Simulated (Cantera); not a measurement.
Source: NASA polynomial tables (part measured, part estimated), evaluated in Cantera. Values are per mole of reaction as written; species without (g) are pure solids or liquids, kept so even where they would boil at 1 bar.

NO₂(g) + 2 Sr = 2 SrO + N(g)

```csv
T (K),ΔH° (kJ),ΔS° (J/K),ΔG° (kJ),log10 K,condensed phases
1025,-733.0,-63.1,-668.3,34.06,"Sr(s), SrO(s)"
1125,…,…,…,…,"Sr(l), SrO(s)"
1225,…,…,…,…,"Sr(l), SrO(s)"
1325,…,…,…,…,"Sr(l), SrO(s)"
1425,…,…,…,…,"Sr(l), SrO(s)"
```

Task: Complete the blanks.

Result: 
- 1125, ΔH° (kJ): -748.1
- 1125, ΔS° (J/K): -77.6
- 1125, ΔG° (kJ): -660.8
- 1125, log10 K: 30.68
- 1225, ΔH° (kJ): -747.4
- 1225, ΔS° (J/K): -77.0
- 1225, ΔG° (kJ): -653.0
- 1225, log10 K: 27.85
- 1325, ΔH° (kJ): -746.5
- 1325, ΔS° (J/K): -76.4
- 1325, ΔG° (kJ): -645.4
- 1325, log10 K: 25.44
- 1425, ΔH° (kJ): -745.6
- 1425, ΔS° (J/K): -75.7
- 1425, ΔG° (kJ): -637.8
- 1425, log10 K: 23.38
